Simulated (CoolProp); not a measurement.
The fluid at 358.28 K and 0.224 MPa is throttled through a valve to 0.154 MPa with no heat exchange. The same conditions are run with several fluids, on thermodynamics alone (safety and materials aside).

Model: reference Helmholtz-energy equation of state of each fluid (neopentane: Lemmon 2006; isopentane: Lemmon 2006; propyne: Polt 1992; R365MFC: Lemmon 2016; R1224YDZ: Akasaka 2023), in CoolProp. The equations of Platzer and Polt are older, rougher fits.

| fluid | temperature change (K) | final density (kg/m³) |
|---|---|---|
| neopentane | ? | ? |
| isopentane | -1.2 | ? |
| propyne | ? | ? |
| R365MFC | ? | ? |
| R1224YDZ | -1.2 | ? |

### Question
Fill in the missing entries.

### Answer

- neopentane, temperature change (K): -1.0
- neopentane, final density (kg/m³): 3.86
- isopentane, final density (kg/m³): 3.89
- propyne, temperature change (K): -0.9
- propyne, final density (kg/m³): 2.11
- R365MFC, temperature change (K): -1.4
- R365MFC, final density (kg/m³): 8.02
- R1224YDZ, final density (kg/m³): 7.95
